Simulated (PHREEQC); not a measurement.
# Acid rinse or clean: speciation

Dissolve 9.7 mmol/kgw HCl, 0.5 mmol/kgw CuSO4 and 0.72 mmol/kgw MgCl2 at 25 °C. Closed to the air; pH follows from the charge balance.

Computed with PHREEQC (ion-association model, wateq4f.dat).

Task: Give the saturation index SI = log(IAP/K) of Epsomite (MgSO4:7H2O), Chalcanthite (CuSO4:5H2O), before anything precipitates. Which could form?

Result: Epsomite -4.94; Chalcanthite -4.60. All of them are undersaturated. (pH 2.06.)

A positive SI says that a solid can form, not how fast.
